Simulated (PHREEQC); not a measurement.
Make-up at 25 °C: 120 mmol/kgw KOH and 0.19 mmol/kgw K2CO3. Closed to the air; pH follows from the charge balance.

The numbers come from PHREEQC with the ion-association model, wateq4f.dat.

| quantity | before | after |
|---|---|---|
| pH | 12.95 | 9.90 |
| ionic strength (mol/kgw) | 0.121 | 0.120 |

Name the change that produced these shifts.
A) diluted 2-fold with water
B) 0.0025 mol/kgw HCl added
C) KOH replaced by KI at the same molality
D) K2CO3 left out
E) 0.01 mol/kgw HCl added

C, KOH replaced by KI at the same molality

Precipitation was switched off in this run.
